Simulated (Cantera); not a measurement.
Input: 1 mol CH3SiCl3, 0.2 mol C3H8, a varied amount of H2, equilibrated at 610 Pa.

Equilibrium computed with Cantera from the NASA thermochemical tables; the gas is ideal and each condensed phase is pure. Candidate condensed phases: C, C6H6, C7H8, C8H18, Si, SiC; 109 gas species. The feed counts by its element totals alone. The tables' values for SiCl3 are old estimates. Rates play no part.

### Question
What condenses at these points (T in K, n(H2) in mol): (1600, 160); (2400, 210); (2400, 85); (2500, 290); (1900, 73)?

### Answer
```tsv
T (K)	n(H2) in mol	condensed phases	Si condensed (%)
1600	160	C + SiC	99.8
2400	210	gas only	0.0
2400	85	C	0.0
2500	290	gas only	0.0
1900	73	C + SiC	98.0
```
